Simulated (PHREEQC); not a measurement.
Predominance of Cd at 25 °C: total Cd 3e-07 mol/kgw, in an inert sodium salt; pH is set by adding NaOH or an inert acid, and the ionic strength runs from 0.10 to 0.49 mol/kgw over the map. No CO2 enters from the air. The second axis is log10 of total C(4) in mol/kgw; Cd is present as Cd, under 0.21 atm of O2. The run lets Cd(OH)2, Otavite precipitate or redissolve, and no other solid.  Each point names the form that holds most of the Cd.

Equilibrium calculation in PHREEQC: ion-association model, wateq4f.dat.

```
log total C(4) | pH from 2 to 12 in steps of 0.83
    -1 | 1111112222223
  -1.5 | 1111111222223
    -2 | 1111111222223
  -2.5 | 1111111122223
    -3 | 1111111122233
  -3.5 | 1111111112233
    -4 | 1111111111133
  -4.5 | 1111111111133
    -5 | 1111111111133
  -5.5 | 1111111111133
    -6 | 1111111111133
  -6.5 | 1111111111133
    -7 | 1111111111133
```

Key: 1 = Cd+2, 2 = Otavite (solid), 3 = Cd(OH)2 (solid).

Phases and species missing from the database can't appear, and slow reactions may keep a real system off this map.
